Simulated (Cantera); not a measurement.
A Cantera script and what it prints.

```python
import numpy as np
import cantera as ct

gas_names = """
    C CF CF2 CF3 CF4 CH CHF3 CH2 CH2F2 CH3 CH3F CH4 C2 C2F2 C2F4 C2H C2HF C2H2,acetylene C2H2,vinylidene
    C2H3,vinyl C2H4 C2H5 C2H6 C3 C3H3,propargyl C3H4,allene C3H4,propyne C3H4,cyclo- C3H5,allyl
    C3H6,propylene C3H6,cyclo- C3H7,n-propyl C3H7,i-propyl C3H8 C4 C4H2 C4H4,1,3-cyclo- C4H6,butadiene
    C4H6,2-butyne C4H6,cyclo- C4H8,1-butene C4H8,cis2-buten C4H8,tr2-butene C4H8,isobutene C4H8,cyclo-
    C4H9,n-butyl C4H9,i-butyl C4H9,s-butyl C4H9,t-butyl C4H10,isobutane C4H10,n-butane C5 C5H6,1,3cyclo-
    C5H8,cyclo- C5H10,1-pentene C5H10,cyclo- C5H11,pentyl C5H11,t-pentyl C5H12,n-pentane C5H12,i-pentane
    CH3C(CH3)2CH3 C6H2 C6H5,phenyl C6H6 C6H10,cyclo- C6H12,1-hexene C6H12,cyclo- C6H13,n-hexyl
    C7H7,benzyl C7H8 C7H14,1-heptene C7H15,n-heptyl C7H16,n-heptane C8H8,styrene C8H10,ethylbenz
    C8H16,1-octene C8H17,n-octyl C8H18,isooctane C8H18,n-octane C9H19,n-nonyl C10H8,naphthale
    C10H21,n-decyl C12H9,o-bipheny C12H10,bipheny F F2 H HF H2 H2F2 H3F3 H4F4 H5F5 H6F6 H7F7
""".split()
cond_names = """
    C(gr) C6H6(L) C7H8(L) C8H18(L),n-octa
""".split()


def load(file, names, dense=False):
    # The tables refer to 1 bar. Condensed volumes are neglected.
    table = {s.name: s for s in ct.Species.list_from_file(file)}
    out = []
    for n in names:
        d = dict(table[n].input_data)
        d["thermo"] = dict(d["thermo"], **{"reference-pressure": 1e5})
        if dense:
            d["equation-of-state"] = {"model": "constant-volume", "density": "1e6 g/cm^3"}
        out.append(ct.Species.from_dict(d))
    return out


gas = ct.Solution(thermo="ideal-gas", species=load("nasa_gas.yaml", gas_names))
cond = {s.name: ct.Solution(thermo="fixed-stoichiometry", species=[s], name=s.name)
        for s in load("nasa_condensed.yaml", cond_names, dense=True)}
atoms = {
    'CH3F': {'C': 1, 'H': 3, 'F': 1},
    'H2': {'H': 2},
}
top_T = {'C(gr)': 4500}  # K; cautious upper limits of use, not melting points


def equilibrate(T, P, feed):
    n = {}
    for name, mol in feed.items():
        for a, k in atoms[name].items():
            n[a] = n.get(a, 0.0) + k * mol
    gas.TPX = T, P, n
    mass = sum(n.values()) * gas.mean_molecular_weight
    gas.equilibrate("TP")
    valid = [c for c in cond.values() if c.min_temp <= T <= top_T.get(c.name, c.max_temp)]
    mix = ct.Mixture([(gas, mass / gas.mean_molecular_weight)] + [(c, 0.0) for c in valid])
    mix.T, mix.P = T, P
    mix.equilibrate("TP", solver="vcs", rtol=1e-11, max_steps=5000)
    return mix


results = []
feed = {'CH3F': 1, 'H2': 0.099}  # mol
P = 1.1  # Pa
for T in [700, 850, 1000, 1150, 1300, 1450, 1600, 1750, 1900, 2050, 2200, 2350, 2500, 2650]:
    mix = equilibrate(T, P, feed)
    results.append((T, P, feed, dict(zip(mix.species_names, mix.species_moles))))

top = {s: max(r[3][s] / sum(r[3][g] for g in gas_names) for r in results) for s in gas_names}
cols = sorted((s for s in top if top[s] > 0.001), key=lambda s: -top[s])[:9]
seen = [c for c in cond_names if any(r[3].get(c, 0) > 1e-12 for r in results)]
print("log10 of partial pressures in bar; condensed amounts in mol")
print(f"{'T/K':>10s}" + "".join(f"{s[:9]:>10s}" for s in cols + seen))
for T, P, feed, n in results:
    ng = sum(n[g] for g in gas_names)
    print(f"{T:10.4g}" + "".join(f"{np.log10(max(n[s] / ng * P / 1e5, 1e-99)):10.3f}" for s in cols)
          + "".join(f"{n.get(c, 0):10.4g}" for c in seen))
```

Result:

```
log10 of partial pressures in bar; condensed amounts in mol
       T/K         H        H2        HF         F         C        C3        C2        CF     C(gr)
       700   -16.217    -5.240    -5.281   -26.180   -45.391   -51.053   -52.007   -36.811    0.9999
       850   -13.308    -5.240    -5.281   -21.499   -35.917   -39.989   -41.012   -29.843         1
      1000   -11.264    -5.240    -5.281   -18.213   -29.285   -32.260   -33.321   -24.966         1
      1150    -9.747    -5.240    -5.281   -15.778   -24.384   -26.562   -27.642   -21.361         1
      1300    -8.576    -5.240    -5.281   -13.901   -20.615   -22.190   -23.281   -18.590         1
      1450    -7.645    -5.241    -5.281   -12.408   -17.627   -18.734   -19.827   -16.393         1
      1600    -6.888    -5.247    -5.283   -11.192   -15.201   -15.935   -17.027   -14.609    0.9999
      1750    -6.269    -5.272    -5.291   -10.179   -13.192   -13.624   -14.710   -13.129    0.9998
      1900    -5.775    -5.349    -5.315    -9.313   -11.502   -11.685   -12.764   -11.873    0.9993
      2050    -5.417    -5.546    -5.364    -8.535   -10.060   -10.036   -11.105   -10.764    0.9985
      2200    -5.219    -5.938    -5.423    -7.768    -8.816    -8.617    -9.676    -9.714    0.9957
      2350    -5.148    -6.487    -5.470    -6.991    -7.732    -7.384    -8.432    -8.691    0.9542
      2500    -5.148    -7.096    -5.587    -6.318    -6.779    -6.304    -7.339    -7.804    0.4214
      2650    -5.152    -7.647    -5.873    -5.899    -6.227    -6.227    -6.958    -7.489         0
```

Method: chemical equilibrium by Gibbs-energy minimisation in Cantera with the NASA 1993 tables (ideal gas, pure condensed phases).
